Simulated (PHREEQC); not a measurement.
Dissolve 0.04 mol/kgw NaAsO2, 0.0011 mol/kgw NaHCO3 and 0.011 mol/kgw ZnSO4 at 25 °C. Closed to the air; pH follows from the charge balance.

All values are PHREEQC results (ion-association model, wateq4f.dat), not measurements.

No solid was allowed to form.

**Question.** Order these S species by the share of S that they hold, largest first: Zn(SO4)2-2, ZnSO4, SO4-2, NaSO4-.

**Answer.** SO4-2 (88 %), NaSO4- (8.0 %), ZnSO4 (3.5 %), Zn(SO4)2-2 (0.56 %)

**Question.** Order these Zn species by the share of Zn that they hold, largest first: Zn+2, ZnCO3, ZnSO4, ZnOH+, Zn(OH)2.

**Answer.** Zn(OH)2 (76 %), Zn+2 (7.2 %), ZnOH+ (6.1 %), ZnCO3 (4.9 %), ZnSO4 (3.5 %)

The pH is 9.12 and the ionic strength 0.0532 mol/kgw. The solution is supersaturated, for example in Zn(OH)2-e, Zn4(OH)6SO4, so a real one may precipitate; this is no full list.
